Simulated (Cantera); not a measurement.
Counterflow diffusion flame

A counterflow diffusion flame at 1.01 bar, nozzles 20 mm apart: fuel side 100 % C2H6 at 500 K, oxidiser side 23.0 % O2, 77.0 % N2 at 348 K, fuel mass flux 0.77 times the oxidiser's; mixture-averaged transport, no radiation.

Cantera simulation using GRI-Mech 3.0 (53 species, 325 reactions); the numbers are that mechanism's predictions, not measurements. GRI-Mech 3.0 has no aromatics or soot, which form on the fuel side of real flames. The maximum strain rate includes the flame's own expansion and is several times the mean.

```tsv
oxidiser flux (kg/m²/s)	max strain (1/s)	mean strain (1/s)	T max (K)	peak x OH	peak x H	peak x NO	peak x CO	peak x C2H2
0.25	180	25.5	2144	0.00902	0.00470	0.000306	0.0715	0.0454
0.33	230	33.6	2126	0.00902	0.00497	0.000289	0.0710	0.0439
0.44	296	44.8	2108	0.00898	0.00524	0.000273	0.0706	0.0424
0.57	372	58.1	2093	0.00896	0.00550	0.000258	0.0702	0.0411
0.75	476	76.4	2078	0.00893	0.00577	0.000241	0.0699	0.0396
0.98	605	99.8	2064	0.00889	0.00604	0.000224	0.0698	0.0382
1.3	778	132	2046	0.00874	0.00629	0.000203	0.0696	0.0365
1.7	988	173	2028	0.00855	0.00648	0.000181	0.0696	0.0347
2.2	1240	224	2008	0.00828	0.00662	0.000159	0.0697	0.0327
2.9	1590	295	1984	0.00793	0.00671	0.000133	0.0701	0.0303
```
x: mole fraction; the columns are a selection and need not sum to one.
